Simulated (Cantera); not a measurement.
Charge: 1 mol Pb, 0.11 mol H2, 1.3 mol CO, 0.0035 mol NH3, at 1.33 mbar.

Equilibrium computed with Cantera from the NASA thermochemical tables; the gas is ideal and each condensed phase is pure. Candidate condensed phases: C, C6H6, C7H8, C8H18, H2O, Pb, PbO, PbO2, Pb3O4; 139 gas species. Kinetics and transport are ignored.

x: gas mole fraction; n: condensed amount in mol.

```csv
T (K),x CO,x Pb,x H2,x CO2,x N2,n C(graphite),n Pb(l)
848,0.891,0.000224,0.0826,0.0241,0.00127,?,1.000
898,0.910,0.000971,0.0815,0.00648,0.00124,?,0.999
948,0.912,0.00359,0.0811,0.00194,0.00123,?,0.995
998,0.906,0.0116,0.0804,0.000647,0.00122,?,0.983
1048,0.886,0.0335,0.0786,0.000232,0.00119,?,0.951
1098,0.837,0.0876,0.0742,8.53e-5,0.00113,?,0.864
1148,0.725,0.210,0.0642,2.85e-5,0.000975,0,0.623
1198,0.538,0.414,0.0477,7.50e-6,0.000724,0,0
```

Task: Some entries are withheld; supply them.

Result: 
- 848, n C(graphite): 0.0344
- 898, n C(graphite): 0.00948
- 948, n C(graphite): 0.00289
- 998, n C(graphite): 0.000982
- 1048, n C(graphite): 0.000365
- 1098, n C(graphite): 0.000143
